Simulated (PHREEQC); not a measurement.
Make-up at 25 °C: 0.0027 mol Cu(BF4)2, 0.0054 mol NaHF2 and 0.0002 mol NaBr per kg of water. Closed to the air; pH follows from the charge balance.

All values are PHREEQC results (ion-association model, wateq4f.dat), not measurements.

Task: Give the saturation index SI = log(IAP/K) of CuF2:2H2O (CuF2:2H2O), Cu(OH)2 (Cu(OH)2), Tenorite (CuO), before anything precipitates. Which could form?

Result: CuF2:2H2O -2.80; Cu(OH)2 -5.08; Tenorite -4.06. All of them are undersaturated. (pH 3.18.)

Real BF4- forms and hydrolyses slowly; the run takes it at equilibrium.
